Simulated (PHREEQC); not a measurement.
Model water analysis in mg/kgw, 25 °C, pH 3.48: Na 2260; K 41; Ca 70.5; Mg 217; Cl 740; S(6) as SO4 4740; Ba 2.75.

Cl is adjusted to close the charge balance.
Valence states are taken as typed.

Model: Pitzer model, pitzer.dat, run in PHREEQC.

This is a speciation only: nothing precipitates in the calculation.

Question: What specific conductance, density does the model give?

Answer: specific conductance 11200 µS/cm; density 1.004 g/cm³.

Question: In which forms is S present?

Answer: SO4-2 99 %, HSO4- 1.1 % of the S.

Examples of supersaturated solids here: Barite. Others may be too. Complexes and solids missing from the database can't appear.
